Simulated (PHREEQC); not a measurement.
PHREEQC input (ion-association model, wateq4f.dat):

```
SOLUTION 1
  temp 25
  units mol/kgw
  pH 7 charge
  S(6) 0.051
  Na 0.051
  K 0.021
  C(4) 1 CO2(g) -2
END
```

Output (species under 1e-08 mol/kgw left out):

```
Initial solution 1.

-----------------------------Solution composition------------------------------

	Elements           Molality       Moles

	C(4)              3.318e-04   3.318e-04  Equilibrium with CO2(g)
	K                 2.100e-02   2.100e-02
	Na                5.100e-02   5.100e-02
	S(6)              5.100e-02   5.100e-02

----------------------------Description of solution----------------------------

                                       pH  =   1.941      Charge balance
                                       pe  =   4.000
                        Activity of water  =   0.998
                 Ionic strength (mol/kgw)  =   1.127e-01
                       Mass of water (kg)  =   1.000e+00
                 Total alkalinity (eq/kg)  =  -3.000e-02
                       Total CO2 (mol/kg)  =   3.318e-04
                       Temperature (°C)  =  25.00
                  Electrical balance (eq)  =  -5.621e-16
 Percent error, 100*(Cat-|An|)/(Cat+|An|)  =  -0.00
                               Iterations  =  14
                                  Total H  = 1.110424e+02
                                  Total O  = 5.571088e+01

----------------------------Distribution of species----------------------------

                                               Log       Log       Log    mole V
   Species          Molality    Activity  Molality  Activity     Gamma  cm³/mol

   H+              1.397e-02   1.146e-02    -1.855    -1.941    -0.086      0.00
   H2O             5.551e+01   9.977e-01     1.744    -0.001     0.000     18.07
C(4)          3.318e-04
   CO2             3.317e-04   3.405e-04    -3.479    -3.468     0.011     (0)
   HCO3-           1.687e-08   1.318e-08    -7.773    -7.880    -0.107     (0)
K             2.100e-02
   K+              1.953e-02   1.475e-02    -1.709    -1.831    -0.122     (0)
   KSO4-           1.466e-03   1.145e-03    -2.834    -2.941    -0.107     (0)
Na            5.100e-02
   Na+             4.834e-02   3.749e-02    -1.316    -1.426    -0.110     (0)
   NaSO4-          2.658e-03   2.076e-03    -2.575    -2.683    -0.107     (0)
S(6)          5.100e-02
   SO4-2           3.085e-02   1.105e-02    -1.511    -1.957    -0.446     (0)
   HSO4-           1.603e-02   1.231e-02    -1.795    -1.910    -0.114     (0)
   NaSO4-          2.658e-03   2.076e-03    -2.575    -2.683    -0.107     (0)
   KSO4-           1.466e-03   1.145e-03    -2.834    -2.941    -0.107     (0)

------------------------------Saturation indices-------------------------------

  Phase               SI** log IAP   log K(298 K,   1 atm)

  CO2(g)           -2.00     -3.47   -1.47  CO2
  H2(g)           -11.88    -15.03   -3.15  H2
  H2O(g)           -1.51     -0.00    1.51  H2O
  Mirabilite       -3.70     -4.82   -1.11  Na2SO4:10H2O
  Nahcolite        -8.76     -9.31   -0.55  NaHCO3
  Natron          -17.82    -19.13   -1.31  Na2CO3:10H2O
  O2(g)           -59.43    -62.32   -2.89  O2
  Thenardite       -4.63     -4.81   -0.18  Na2SO4
  Thermonatrite   -19.25    -19.12    0.12  Na2CO3:H2O
  Trona           -27.63    -28.43   -0.80  NaHCO3:Na2CO3:2H2O

**For a gas, SI = log10(fugacity). Fugacity = pressure * phi / 1 atm.
  For ideal gases, phi = 1.
```

This is a speciation only: nothing precipitates in the calculation. Rows of some solids may be left out of the saturation table. The pe isn't typed and stays at its default of 4, so the indices of metals, sulfur and redox gases mean little.
